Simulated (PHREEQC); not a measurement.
PHREEQC input (Pitzer model, pitzer.dat):

```
SOLUTION 1
  temp 25
  units mmol/kgw
  pH 7 charge
  Cl 5
  K 2.4
  Na 2.6
END
```

Output (species under 1e-10 mol/kgw left out):

```
Initial solution 1.

-----------------------------Solution composition------------------------------

	Elements           Molality       Moles

	Cl                5.000e-03   5.000e-03
	K                 2.400e-03   2.400e-03
	Na                2.600e-03   2.600e-03

----------------------------Description of solution----------------------------

                                       pH  =   6.997      Charge balance
                                       pe  =   4.000
    Specific Conductance (µS/cm,  25°C)  = 652
                        Density (g/cm³)  =   0.99726
                               Volume (L)  =   1.00307
                        Activity of water  =   1.000
                 Ionic strength (mol/kgw)  =   5.000e-03
                       Mass of water (kg)  =   1.000e+00
                 Total alkalinity (eq/kg)  =   4.123e-20
                       Temperature (°C)  =  25.00
                  Electrical balance (eq)  =  -1.190e-13
 Percent error, 100*(Cat-|An|)/(Cat+|An|)  =  -0.00
                               Iterations  =   3
                         Gamma iterations  =   2
                      Osmotic coefficient  =   0.97586
                         Density of water  =   0.99704
                                  Total H  = 1.110124e+02
                                  Total O  = 5.550622e+01

----------------------------Distribution of species----------------------------

                                                    MacInnes  MacInnes
                                MacInnes       Log       Log       Log    mole V
   Species          Molality    Activity  Molality  Activity     Gamma  cm³/mol

   OH-             1.084e-07   1.005e-07    -6.965    -6.998    -0.033     -4.07
   H+              1.084e-07   1.007e-07    -6.965    -6.997    -0.032      0.00
   H2O             5.551e+01   9.998e-01     1.744    -0.000     0.000     18.07
Cl            5.000e-03
   Cl-             5.000e-03   4.633e-03    -2.301    -2.334    -0.033     18.11
K             2.400e-03
   K+              2.400e-03   2.225e-03    -2.620    -2.653    -0.033      9.04
Na            2.600e-03
   Na+             2.600e-03   2.412e-03    -2.585    -2.618    -0.033     -1.42

------------------------------Saturation indices-------------------------------

  Phase               SI** log IAP   log K(298 K,   1 atm)

  H2O(g)           -1.50     -0.00    1.50  H2O
  Halite           -6.53     -4.95    1.58  NaCl
  Sylvite          -5.89     -4.99    0.90  KCl

**For a gas, SI = log10(fugacity). Fugacity = pressure * phi / 1 atm.
  For ideal gases, phi = 1.
```

Precipitation was switched off in this run. Complexes and solids missing from the database can't appear. Rows of some solids may be left out of the saturation table. The pe isn't typed and stays at its default of 4, so the indices of metals, sulfur and redox gases mean little.
